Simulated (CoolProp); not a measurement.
The fluid at 319.2 K and 4.25 MPa is throttled through a valve to 2.11 MPa with no heat exchange. The same conditions are run with several fluids, on thermodynamics alone (safety and materials aside).

The numbers come from the reference Helmholtz-energy equation of state of each fluid (CH2F2 (R32): Tillner-Roth 1997; neopentane: Lemmon 2006; R1234ze(E): Thol 2016; n-pentane: Thol 2019; chlorine: Thol 2021) in CoolProp.

Question: Rank CH2F2 (R32), neopentane, R1234ze(E), n-pentane, chlorine by temperature change (K), highest first.

Answer: n-pentane (+0.7), neopentane (+0.6), chlorine (+0.3), R1234ze(E) (-0.1), CH2F2 (R32) (-12.5)

```csv
fluid,final phase,final density (kg/m³)
CH2F2 (R32),"two-phase, vapour fraction 0.097",389
neopentane,liquid,564
R1234ze(E),liquid,1100
n-pentane,liquid,602
chlorine,liquid,1330
```
